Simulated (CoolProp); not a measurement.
The fluid at 228.79 K and 9.35 MPa (liquid) is heated at constant pressure to 250.6 K. The same conditions are run with several fluids, on thermodynamics alone (safety and materials aside).

Computed with CoolProp (reference Helmholtz-energy equation of state of each fluid (sulfur dioxide: Gao 2016; R134a: Tillner-Roth 1994; CH3F (R41): Lemmon 2006; acetone: Lemmon 2006; R11: Jacobsen 1992)).

```csv
fluid,heat (kJ/kg),final density (kg/m³)
sulfur dioxide,…,1510
R134a,27.2,1390
CH3F (R41),46.5,773
acetone,44.2,…
R11,…,1600
```

### Question
Fill in the missing entries.

### Answer

- sulfur dioxide, heat (kJ/kg): 29.4
- acetone, final density (kg/m³): 843
- R11, heat (kJ/kg): 18.1
